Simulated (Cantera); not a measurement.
## Thermodynamics of silicates and aluminates, feed Al2O3 + MgO + H2

Feed: 1 mol Al2O3, 0.31 mol MgO, 4.8 mol H2, held at 1100 K and 22000 Pa.

Equilibrium computed with Cantera from the NASA thermochemical tables; the gas is ideal and each condensed phase is pure. Candidate condensed phases: Al, Al2O3, H2O, Mg, MgAl2O4, MgO, Mg(OH)2; 25 gas species. Mutual solubility and eutectic melting of coexisting phases are not modelled. Condensed phases not in the tables: alloys, solid solutions and most ternary compounds. Kinetics and transport are ignored.

```yaml
x(H2): 1.00
n(Al2O3(s)): 0.690 mol
n(MgAl2O4(s)): 0.310 mol
gas_amount: 4.800 mol
log10 activity of Al(l) (absent): -6.13
log10 activity of Mg(l) (absent): -7.52
```
